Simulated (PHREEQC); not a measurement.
Predominance of As at 10 °C: total As 0.0002 mol/kgw, in an inert sodium salt; pH is set by adding NaOH or an inert acid, and the ionic strength runs from 0.011 to 0.13 mol/kgw over the map. No CO2 enters from the air. The second axis is pe, inside the stability field of water, with full redox equilibrium. The run lets Arsenolite, As_native precipitate or redissolve, and no other solid.  Each point names the form that holds most of the As.

Equilibrium calculation in PHREEQC: ion-association model, wateq4f.dat.

Task: Which form predominates at each of these points? (1) pH 10, pe 3 (Eh 0.17 V); (2) pH 4, pe -2 (Eh -0.11 V); (3) pH 5, pe 11 (Eh 0.62 V); (4) pH 1, pe 13 (Eh 0.73 V); (5) pH 1, pe 1 (Eh 0.06 V); (6) pH 5, pe 0 (Eh 0.00 V); (7) pH 4, pe 3 (Eh 0.17 V).

Result: (1) HAsO4-2; (2) As_native (solid); (3) H2AsO4-; (4) H3AsO4 (aq); (5) As_native (solid); (6) H3AsO3 (aq); (7) H3AsO3 (aq).

Phases and species missing from the database can't appear, and slow reactions may keep a real system off this map. Away from 25 °C the constants follow the database's enthalpies or fits; those with neither stay at their 25 °C values.
